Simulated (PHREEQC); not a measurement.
PHREEQC input (ion-association model, wateq4f.dat):

```
SOLUTION 1
  temp 20
  units mmol/kgw
  pH 7 charge
  S(6) 18.97
  Cu(2) 0.97
  Cl 16
  K 16
END
```

Output (species under 1e-10 mol/kgw left out):

```
Initial solution 1.

-----------------------------Solution composition------------------------------

	Elements           Molality       Moles

	Cl                1.600e-02   1.600e-02
	Cu(2)             9.700e-04   9.700e-04
	K                 1.600e-02   1.600e-02
	S(6)              1.897e-02   1.897e-02

----------------------------Description of solution----------------------------

                                       pH  =   1.647      Charge balance
                                       pe  =   4.000
                        Activity of water  =   0.999
                 Ionic strength (mol/kgw)  =   5.286e-02
                       Mass of water (kg)  =   1.000e+00
                 Total alkalinity (eq/kg)  =  -3.600e-02
                       Temperature (°C)  =  20.00
                  Electrical balance (eq)  =   3.952e-15
 Percent error, 100*(Cat-|An|)/(Cat+|An|)  =   0.00
                               Iterations  =   9
                                  Total H  = 1.110484e+02
                                  Total O  = 5.558210e+01

----------------------------Distribution of species----------------------------

                                               Log       Log       Log    mole V
   Species          Molality    Activity  Molality  Activity     Gamma  cm³/mol

   H+              2.641e-02   2.252e-02    -1.578    -1.647    -0.069      0.00
   H2O             5.551e+01   9.987e-01     1.744    -0.001     0.000     18.05
Cl            1.600e-02
   Cl-             1.599e-02   1.296e-02    -1.796    -1.887    -0.091     (0)
   CuCl+           1.117e-05   9.091e-06    -4.952    -5.041    -0.089     (0)
   CuCl2           5.916e-08   5.988e-08    -7.228    -7.223     0.005     (0)
Cu(2)         9.700e-04
   Cu+2            6.990e-04   3.343e-04    -3.156    -3.476    -0.320     (0)
   CuSO4           2.598e-04   2.630e-04    -3.585    -3.580     0.005     (0)
   CuCl+           1.117e-05   9.091e-06    -4.952    -5.041    -0.089     (0)
   CuCl2           5.916e-08   5.988e-08    -7.228    -7.223     0.005     (0)
   CuOH+           1.821e-10   1.483e-10    -9.740    -9.829    -0.089     (0)
K             1.600e-02
   K+              1.561e-02   1.265e-02    -1.807    -1.898    -0.091     (0)
   KSO4-           3.926e-04   3.246e-04    -3.406    -3.489    -0.083     (0)
S(6)          1.897e-02
   HSO4-           9.588e-03   7.851e-03    -2.018    -2.105    -0.087     (0)
   SO4-2           8.729e-03   3.990e-03    -2.059    -2.399    -0.340     (0)
   KSO4-           3.926e-04   3.246e-04    -3.406    -3.489    -0.083     (0)
   CuSO4           2.598e-04   2.630e-04    -3.585    -3.580     0.005     (0)

------------------------------Saturation indices-------------------------------

  Phase               SI** log IAP   log K(293 K,   1 atm)

  Antlerite       -14.53     -6.24    8.29  Cu3(OH)4SO4
  Atacamite       -11.47     -3.90    7.57  Cu2(OH)3Cl
  Brochantite     -21.76     -6.42   15.34  Cu4(OH)6SO4
  Chalcanthite     -3.22     -5.88   -2.66  CuSO4:5H2O
  Cu(OH)2          -9.01     -0.18    8.83  Cu(OH)2
  CuOCuSO4        -18.03     -6.06   11.97  CuO:CuSO4
  CuSO4            -9.11     -5.87    3.24  CuSO4
  H2(g)           -11.29    -14.42   -3.13  H2
  H2O(g)           -1.64     -0.00    1.64  H2O
  Langite         -23.71     -6.42   17.29  Cu4(OH)6SO4:H2O
  Melanothallite  -11.13     -7.25    3.88  CuCl2
  O2(g)           -62.32    -65.18   -2.85  O2
  Tenorite         -7.99     -0.18    7.81  CuO

**For a gas, SI = log10(fugacity). Fugacity = pressure * phi / 1 atm.
  For ideal gases, phi = 1.
```

This is a speciation only: nothing precipitates in the calculation. Rows of some solids may be left out of the saturation table. The pe isn't typed and stays at its default of 4, so the indices of metals, sulfur and redox gases mean little.
